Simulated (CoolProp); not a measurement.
CF3OCH3 (HFE-143m) along the isotherm -28.15 °C: Z from the reference equation and from simpler models built on Tc = 104.8 °C, pc = 3645 kPa, ω = 0.289; each cubic takes its own stable root.

Values from CoolProp's reference Helmholtz-energy equation of state, Akasaka 2012.

```json
[
 {"p (kPa)": "22.8", "phase": "gas", "reference": "0.9882", "van der Waals": "0.9949", "Soave-Redlich-Kwong": "0.9919"},
 {"p (kPa)": "33.4", "phase": "gas", "reference": "0.9827", "van der Waals": "0.9925", "Soave-Redlich-Kwong": "0.9881"},
 {"p (kPa)": "49.1", "phase": "gas", "reference": "0.9745", "van der Waals": "0.9890", "Soave-Redlich-Kwong": "0.9825"},
 {"p (kPa)": "72", "phase": "gas", "reference": "0.9624", "van der Waals": "…", "Soave-Redlich-Kwong": "0.9741"},
 {"p (kPa)": "106", "phase": "liquid", "reference": "…", "van der Waals": "0.9759", "Soave-Redlich-Kwong": "…"},
 {"p (kPa)": "155", "phase": "liquid", "reference": "…", "van der Waals": "0.9643", "Soave-Redlich-Kwong": "0.007234"},
 {"p (kPa)": "228", "phase": "liquid", "reference": "…", "van der Waals": "0.9466", "Soave-Redlich-Kwong": "0.01064"},
 {"p (kPa)": "334", "phase": "liquid", "reference": "0.01313", "van der Waals": "0.9196", "Soave-Redlich-Kwong": "0.01558"},
 {"p (kPa)": "491", "phase": "liquid", "reference": "0.01929", "van der Waals": "0.03490", "Soave-Redlich-Kwong": "0.02289"},
 {"p (kPa)": "720", "phase": "liquid", "reference": "…", "van der Waals": "0.05107", "Soave-Redlich-Kwong": "0.03354"},
 {"p (kPa)": "1060", "phase": "liquid", "reference": "0.04160", "van der Waals": "0.07496", "Soave-Redlich-Kwong": "0.04933"},
 {"p (kPa)": "1550", "phase": "liquid", "reference": "0.06077", "van der Waals": "0.1091", "Soave-Redlich-Kwong": "0.07203"},
 {"p (kPa)": "2280", "phase": "liquid", "reference": "0.08925", "van der Waals": "0.1596", "Soave-Redlich-Kwong": "0.1057"}
]
```

Q: Fill in the missing entries.

A: 
- 72, van der Waals: 0.9837
- 106, reference: 0.004169
- 106, Soave-Redlich-Kwong: 0.004948
- 155, reference: 0.006095
- 228, reference: 0.008964
- 720, reference: 0.02828

At some of these states van der Waals gives the other phase, because its saturation line lies elsewhere.
